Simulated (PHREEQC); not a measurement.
0.2 mol of Pyrite (FeS2) reacts with 1 kg of water holding 0.28 mmol/kgw NaOH at 25 °C by the database's rate law, with log area 1.7 (m² per mol), exponents 0.67, 0.5 (O2) and -0.11 (H+). Oxygen alone is held at its pressure in air (log pO2 = -0.68). CO2 from the air is kept out. No other solid was allowed to form.

Equilibrium calculation in PHREEQC: ion-association model, phreeqc.dat.

### Question
Predict pH at time (s) = 100000, 400000.

### Answer
```
time (s)    pH
--------  ----
100000    3.39
400000    2.97
```

Along this series the solution becomes supersaturated in solids that the run did not let form, among them Fe(OH)3(a).
